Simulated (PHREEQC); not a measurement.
# Alkaline etch or developer (model solution)

Dissolve 21 mmol/kgw NH3, 0.01 mmol/kgw H4SiO4 and 6.4 mmol/kgw (CH3)4NCl at 4.1 °C. Closed to the air; pH follows from the charge balance.

The numbers come from PHREEQC with the ion-association model, phreeqc.dat.

Q: Give the saturation index SI = log(IAP/K) of Quartz (SiO2), Chalcedony (SiO2), SiO2(a) (SiO2), before anything precipitates. Which could form?

A: Quartz -2.06; Chalcedony -2.55; SiO2(a) -3.47. All of them are undersaturated. (pH 11.50.)

(CH3)4N+ isn't in the database: it is added as a free cation with an ion size of 4 Å. At this temperature some constants are extrapolated from 25 °C, and those without enthalpy data are left unchanged.

A positive SI says that a solid can form, not how fast.
